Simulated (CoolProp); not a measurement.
The fluid at 348 K and 0.75 MPa is throttled through a valve to 0.518 MPa with no heat exchange. The same conditions are run with several fluids, on thermodynamics alone (safety and materials aside).

Model: reference Helmholtz-energy equation of state of each fluid (trans-2-butene: Lemmon 2005; chlorine: Thol 2021; propane: Lemmon 2009; R124: de Vries 1995; R1123: Akasaka 2020), in CoolProp.

```
fluid           temperature change (K)  final density (kg/m³)
--------------  ----------------------  ---------------------
trans-2-butene                    -4.8                   11.4
chlorine                          -4.8                   13.4
propane                           -2.7                   8.41
R124                              -3.7                   27.0
R1123                             -2.1                   15.3
```
